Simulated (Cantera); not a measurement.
**Reactions in the system F-H-N**

Source: NASA polynomial tables (part measured, part estimated), evaluated in Cantera. Values are per mole of reaction as written; species without (g) are pure solids or liquids, kept so even where they would boil at 1 bar.

3 HF(g) + 2 N(g) ⇌ NH3(g) + NF3(g)

```
T (K)  ΔH° (kJ)  ΔS° (J/K)  ΔG° (kJ)  log10 K
-----  --------  ---------  --------  -------
1348     -311.1     -391.9     217.2    -8.41
1373     -310.8     -391.7     227.0    -8.63
1398     -310.6     -391.5     236.8    -8.85
1423     -310.3     -391.3     246.5    -9.05
1448     -310.1     -391.1     256.3    -9.25
1473     -309.8     -391.0     266.1    -9.44
1498     -309.5     -390.8     275.9    -9.62
1523     -309.2     -390.6     285.6    -9.80
1548     -308.9     -390.4     295.4    -9.97
```

6 HF(g) + N2(g) ⇌ 3 H2(g) + 2 NF3(g)

| T (K) | ΔH° (kJ) | ΔS° (J/K) | ΔG° (kJ) | log10 K |
|---|---|---|---|---|
| 1348 | 1402.2 | -285.3 | 1786.7 | -69.23 |
| 1373 | 1403.1 | -284.6 | 1793.8 | -68.24 |
| 1398 | 1404.0 | -283.9 | 1800.9 | -67.29 |
| 1423 | 1404.9 | -283.3 | 1808.0 | -66.37 |
| 1448 | 1405.8 | -282.6 | 1815.1 | -65.48 |
| 1473 | 1406.8 | -282.0 | 1822.2 | -64.61 |
| 1498 | 1407.7 | -281.4 | 1829.2 | -63.78 |
| 1523 | 1408.6 | -280.8 | 1836.2 | -62.98 |
| 1548 | 1409.5 | -280.2 | 1843.2 | -62.20 |

6 H(g) + NF3(g) ⇌ 3 HF(g) + NH3(g)

| T (K) | ΔH° (kJ) | ΔS° (J/K) | ΔG° (kJ) | log10 K |
|---|---|---|---|---|
| 1348 | -2101.9 | -325.5 | -1663.1 | 64.44 |
| 1373 | -2103.1 | -326.4 | -1655.0 | 62.96 |
| 1398 | -2104.3 | -327.3 | -1646.8 | 61.53 |
| 1423 | -2105.5 | -328.1 | -1638.6 | 60.15 |
| 1448 | -2106.7 | -329.0 | -1630.4 | 58.81 |
| 1473 | -2107.9 | -329.8 | -1622.2 | 57.52 |
| 1498 | -2109.0 | -330.5 | -1613.9 | 56.27 |
| 1523 | -2110.2 | -331.3 | -1605.6 | 55.07 |
| 1548 | -2111.3 | -332.0 | -1597.3 | 53.90 |
